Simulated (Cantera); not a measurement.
Cantera with NASA thermochemical tables; ideal gases at 1 bar, condensed phases pure. Values are per mole of reaction as written; species without (g) are pure solids or liquids, kept so even where they would boil at 1 bar.

Question: Between 300 and 1250 K, where is each reaction favourable under standard conditions?
- 3 TiCl₂ + Ti₄O₇ ⇌ 3 Cl₂(g) + 7 TiO(g)

Answer: 
- 3 TiCl₂ + Ti₄O₇ ⇌ 3 Cl₂(g) + 7 TiO(g): ΔG° is 4779 kJ at 300 K and 3138 kJ at 1250 K; it stays positive (K < 1). ΔH° is 5184 kJ and ΔS° 1637 J/K at 1250 K.
